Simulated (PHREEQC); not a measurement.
Consider water at 25 °C with 6.7 mmol/kgw HI, 1.8 mmol/kgw PbCl2 and 1.3 mmol/kgw NH3. Closed to the air; pH follows from the charge balance.

Model: ion-association model, wateq4f.dat, run in PHREEQC.

**Question.** Give the saturation index SI = log(IAP/K) of PbI2 (PbI2), Cotunnite (PbCl2), before anything precipitates. Which could form?

**Answer.** PbI2 +0.46; Cotunnite -3.34. Supersaturated: PbI2. (pH 2.31.)

A positive SI says that a solid can form, not how fast.
